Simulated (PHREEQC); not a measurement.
## Alkaline etch or developer: an equilibrium model

Make-up at 43 °C: 63 mmol/kgw KOH, 100 mmol/kgw NaAlO2 and 2.7 mmol/kgw (CH3)4NCl. Closed to the air; pH follows from the charge balance.

Equilibrium calculation in PHREEQC: ion-association model, phreeqc.dat.

Problem. Give the saturation index SI = log(IAP/K) of Sylvite (KCl), Halite (NaCl), before anything precipitates. Which could form?

Solution. Sylvite -5.04; Halite -5.42. All of them are undersaturated. (pH 12.11.)

(CH3)4N+ isn't in the database: it is added as a free cation with an ion size of 4 Å. At this temperature some constants are extrapolated from 25 °C, and those without enthalpy data are left unchanged.
